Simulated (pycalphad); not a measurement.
Source of the numbers: pycalphad with the COST 507 light-alloy database (1999); pressure 1 atm. No gas phase is included, though pure Mg would boil below 1650 K. The data set is of 1999 and partly superseded. Not assessed as a whole: an extrapolation from subsystems, which can miss ternary compounds. Diffusion is slow at the low end, where real alloys seldom reach equilibrium.

**Mg-4.95Si-0.8701Mn-1.446Al (wt.%): equilibrium cooling sequence**

```csv
T (K),phases above,phases below
1046.9,LIQUID,LIQUID + MN5SI3
1032.1,LIQUID + MN5SI3,LIQUID + MG2SI + MN5SI3
903.9,LIQUID + MG2SI + MN5SI3,HCP_A3 + LIQUID + MG2SI + MN5SI3
897.9,HCP_A3 + LIQUID + MG2SI + MN5SI3,CUB_A13 + HCP_A3 + LIQUID + MG2SI
887.7,CUB_A13 + HCP_A3 + LIQUID + MG2SI,CUB_A13 + HCP_A3 + MG2SI
877.1,CUB_A13 + HCP_A3 + MG2SI,AL8MN5_D810 + CUB_A13 + HCP_A3 + MG2SI
864.5,AL8MN5_D810 + CUB_A13 + HCP_A3 + MG2SI,AL8MN5_D810 + HCP_A3 + MG2SI
622.3,AL8MN5_D810 + HCP_A3 + MG2SI,AL8MN5_D810 + ALMNSI_BETA + HCP_A3 + MG2SI
470.4,AL8MN5_D810 + ALMNSI_BETA + HCP_A3 + MG2SI,ALMNSI_BETA + HCP_A3 + MG2SI
```

Changes were sought between steps of 40 K, so a narrower field can be missed.

Database names, with the compositions (at.%) that they take in these runs: MG2SI: Mg 67 Si 33; MN5SI3: Mn 62 Si 38; AL8MN5_D810: Al 50-58 Mn 42-50; ALMNSI_BETA: Al 73 Mn 23 Si 4. HCP_A3 is hcp; CUB_A13 is β-Mn.
